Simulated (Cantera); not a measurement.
## Stirred combustor or abatement burner

A perfectly stirred reactor is fed with C₂H₆ : O₂ : N₂ = 1 : 3.2 : 16.4 (molar parts), equivalence ratio 1.1, at 11300 Torr; it is adiabatic with a 800 K inlet, and is followed from long to short residence time, starting on the burning branch (τ in s: 0.37, 0.12, 0.038, 0.012, 0.0038, 0.0012, 0.00039, 0.00012, 3.9e-05).

Cantera simulation using GRI-Mech 3.0 (53 species, 325 reactions); the numbers are that mechanism's predictions, not measurements. The pressure lies above the range GRI-Mech 3.0 was tuned for (to about 10 atm).

```
τ (s)    T (K)   x C₂H₆      x O₂     x H₂   x CO₂    x HCO    x CH₄    x HO₂
-------  -----  -------  --------  -------  ------  -------  -------  -------
0.37      2334  8.99e-9  0.000159  0.00713  0.0714  1.63e-8  3.38e-7  9.45e-8
0.12      2334  2.75e-8  0.000181  0.00714  0.0714  1.81e-8  9.61e-7  1.06e-7
0.038     2332  8.51e-8  0.000242  0.00717  0.0713  2.38e-8  2.46e-6  1.42e-7
0.012     2328  2.58e-7  0.000399  0.00726  0.0710  3.98e-8  5.06e-6  2.47e-7
0.0038    2320  7.52e-7  0.000753  0.00746  0.0704  8.34e-8  8.30e-6  5.39e-7
0.0012    2305  2.13e-6   0.00147  0.00784  0.0691  2.02e-7  1.22e-5  1.29e-6
0.00039   2280  5.73e-6   0.00272  0.00848  0.0671  5.20e-7  1.85e-5  2.97e-6
0.00012   2240  1.62e-5   0.00497  0.00946  0.0636  1.50e-6  3.42e-5  6.82e-6
3.9e-5    2181  4.67e-5   0.00876   0.0107  0.0580  4.36e-6  8.39e-5  1.51e-5
```
x: mole fraction; the columns are a selection and need not sum to one.
